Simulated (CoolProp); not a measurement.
The fluid at 293.15 K and 0.0707 MPa is throttled through a valve to 0.00186 MPa with no heat exchange. The same conditions are run with several fluids, on thermodynamics alone (safety and materials aside).

Values from CoolProp's reference Helmholtz-energy equation of state of each fluid (R245fa: Akasaka 2015; R1224YDZ: Akasaka 2023; R407C: Lemmon 2003; R1123: Akasaka 2020; isobutene: Lemmon 2005). Blends and air are pseudo-pure fits.

**Question.** Rank R245fa, R1224YDZ, R407C, R1123, isobutene by temperature change (K), highest first.

**Answer.** R1123 (-0.9), R407C (-1.5), isobutene (-2.0), R245fa (-2.2), R1224YDZ (-2.9)

| fluid | final density (kg/m³) |
|---|---|
| R245fa | 0.103 |
| R1224YDZ | 0.115 |
| R407C | 0.0661 |
| R1123 | 0.0628 |
| isobutene | 0.0431 |
